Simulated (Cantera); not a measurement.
# Chemical vapour transport: Fe3O4 + H2O + O2

A closed system holds: 1 mol Fe3O4, 0.055 mol H2O, 0.092 mol O2.

Equilibrium computed with Cantera from the NASA thermochemical tables; the gas is ideal and each condensed phase is pure. Candidate condensed phases: Fe, FeO, Fe(OH)2, Fe(OH)3, Fe2O3, Fe3O4, H2O; 12 gas species. Mutual solubility and eutectic melting of coexisting phases are not modelled. Equilibrium is a limit: real reactors are often held back by kinetics, nucleation or transport.

### Question
Map the stable condensed phases over T = 798, 898, 998, 1098, 1198, 1298, 1398, 1498, 1598, 1698 K and P in Pa = 1000, 3200, 10000, 32000, 100000, 320000, 1000000.

### Answer
```
T in K \ P in Pa
            1000    3200   10000   32000  100000  320000 1000000
   1698        A       A       A       A       B       B       B
   1598        A       A       B       B       B       B       B
   1498        B       B       B       B       B       B       B
   1398        B       B       B       B       B       B       B
   1298        B       B       B       B       B       B       B
   1198        B       B       B       B       B       B       B
   1098        B       B       B       B       B       B       B
    998        B       B       B       B       B       B       B
    898        B       B       B       B       B       B       B
    798        B       B       B       B       B       B       B
```
A: Fe3O4; B: Fe2O3 + Fe3O4.
